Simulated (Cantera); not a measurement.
Standard-state values (1 bar) from the NASA 1993 polynomials, evaluated with Cantera. Values are per mole of reaction as written; species without (g) are pure solids or liquids, kept so even where they would boil at 1 bar.

CrO3(g) + 4 N2O(g) ⇌ CrN + 7 NO(g)

```
T (K)  ΔH° (kJ)  ΔS° (J/K)  ΔG° (kJ)  log10 K
-----  --------  ---------  --------  -------
300         ___        ___       ___      ___
1173        ___        ___       ___      ___
1198      490.3      378.0      37.4    -1.63
1223      490.0      377.8      28.0    -1.20
1248      489.8      377.6      18.5    -0.78
1273        ___        ___       ___      ___
```

Fill in the missing entries.


- 300, ΔH° (kJ): 488.2
- 300, ΔS° (J/K): 366.5
- 300, ΔG° (kJ): 378.2
- 300, log10 K: -65.85
- 1173, ΔH° (kJ): 490.5
- 1173, ΔS° (J/K): 378.2
- 1173, ΔG° (kJ): 46.9
- 1173, log10 K: -2.09
- 1273, ΔH° (kJ): 489.5
- 1273, ΔS° (J/K): 377.4
- 1273, ΔG° (kJ): 9.1
- 1273, log10 K: -0.37
